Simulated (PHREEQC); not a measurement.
Predominance of Mn at 25 °C: total Mn 7e-08 mol/kgw, Cl 0.00011, in an inert sodium salt; pH is set by adding NaOH or an inert acid, and the ionic strength runs from 0.010 to 0.54 mol/kgw over the map. No CO2 enters from the air. The second axis is log10 of total C(4) in mol/kgw; Mn is present as Mn(2), closed to oxygen. Only these solids could form: Rhodochrosite, Pyrochroite.  Each point names the form that holds most of the Mn.

Equilibrium calculation in PHREEQC: ion-association model, wateq4f.dat.

Q: At log total C(4) = -4.75, how does the predominant form change with pH (grid from 4 to 13, step 0.56)?

A: Mn+2 at pH 4 to 10.19; MnOH+ at pH 10.75 to 11.88; Mn(OH)3- at pH 12.44 to 13.

Q: At log total C(4) = -3.08, how does the predominant form change with pH (grid from 4 to 13, step 0.56)?

A: Mn+2 at pH 4 to 8.5; MnCO3 (aq) at pH 9.06 to 11.88; Mn(OH)3- at pH 12.44 to 13.

Phases and species missing from the database can't appear, and slow reactions may keep a real system off this map.
